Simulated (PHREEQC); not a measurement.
Part of a PHREEQC output (ion-association model, phreeqc.dat) (species under 1e-09 mol/kgw left out):

```
Initial solution 1.

-----------------------------Solution composition------------------------------

	Elements           Molality       Moles

	C(4)              2.300e-04   2.300e-04
	Cl                3.200e-03   3.200e-03
	Mg                1.600e-03   1.600e-03
	Na                2.300e-04   2.300e-04

----------------------------Description of solution----------------------------

                                       pH  =   7.625      Charge balance
                                       pe  =   4.000
    Specific Conductance (µS/cm,  59°C)  = 757
                        Density (g/cm³)  =   0.98384
                               Volume (L)  =   1.01660
                        Activity of water  =   1.000
                 Ionic strength (mol/kgw)  =   5.014e-03
                       Mass of water (kg)  =   1.000e+00
                 Total alkalinity (eq/kg)  =   2.300e-04
                       Total CO2 (mol/kg)  =   2.300e-04
                       Temperature (°C)  =  59.00
                  Electrical balance (eq)  =   2.788e-11
 Percent error, 100*(Cat-|An|)/(Cat+|An|)  =   0.00
                               Iterations  =   7
                                  Total H  = 1.110127e+02
                                  Total O  = 5.550690e+01

----------------------------Distribution of species----------------------------

                                               Log       Log       Log    mole V
   Species          Molality    Activity  Molality  Activity     Gamma  cm³/mol

   OH-             4.190e-06   3.860e-06    -5.378    -5.413    -0.036     -3.88
   H+              2.549e-08   2.369e-08    -7.594    -7.625    -0.032      0.00
   H2O             5.551e+01   9.999e-01     1.744    -0.000     0.000     18.31
C(4)          2.300e-04
   HCO3-           2.151e-04   1.988e-04    -3.667    -3.702    -0.034     25.83
   CO2             9.155e-06   9.166e-06    -5.038    -5.038     0.001     36.14
   MgHCO3+         3.788e-06   3.493e-06    -5.422    -5.457    -0.035      5.93
   MgCO3           1.122e-06   1.124e-06    -5.950    -5.949     0.001    -17.09
   CO3-2           8.213e-07   5.994e-07    -6.085    -6.222    -0.137     -5.86
   NaHCO3          1.994e-08   1.997e-08    -7.700    -7.700     0.001      1.80
   NaCO3-          1.198e-08   1.104e-08    -7.922    -7.957    -0.035     -0.01
Cl            3.200e-03
   Cl-             3.200e-03   2.949e-03    -2.495    -2.530    -0.035     18.13
Mg            1.600e-03
   Mg+2            1.592e-03   1.165e-03    -2.798    -2.934    -0.136    -22.97
   MgHCO3+         3.788e-06   3.493e-06    -5.422    -5.457    -0.035      5.93
   MgOH+           3.035e-06   2.810e-06    -5.518    -5.551    -0.033     (0)
   MgCO3           1.122e-06   1.124e-06    -5.950    -5.949     0.001    -17.09
Na            2.300e-04
   Na+             2.300e-04   2.123e-04    -3.638    -3.673    -0.035     -0.25
   NaHCO3          1.994e-08   1.997e-08    -7.700    -7.700     0.001      1.80
   NaCO3-          1.198e-08   1.104e-08    -7.922    -7.957    -0.035     -0.01

------------------------------Saturation indices-------------------------------

  Phase               SI** log IAP   log K(332 K,   1 atm)

  CO2(g)           -3.26     -5.04   -1.78  CO2
  H2(g)           -23.39    -26.53   -3.14  H2
  H2O(g)           -0.73     -0.00    0.73  H2O
  Halite           -7.80     -6.20    1.59  NaCl
  O2(g)           -26.40    -29.46   -3.06  O2

**For a gas, SI = log10(fugacity). Fugacity = pressure * phi / 1 atm.
  For ideal gases, phi = 1.
```

Problem. What share of the C does its main species hold, and what mean charge does dissolved C carry?

Solution. HCO3- holds 94 % of the C; over all its species the charge per C is -0.93.

No solid was allowed to form. Away from 25 °C the constants follow the database's enthalpies or fits; those with neither stay at their 25 °C values. Rows of some solids may be left out of the saturation table. The pe isn't typed and stays at its default of 4, so the indices of metals, sulfur and redox gases mean little. Solids whose constants lack an enthalpy keep their 25 °C log K in the table.
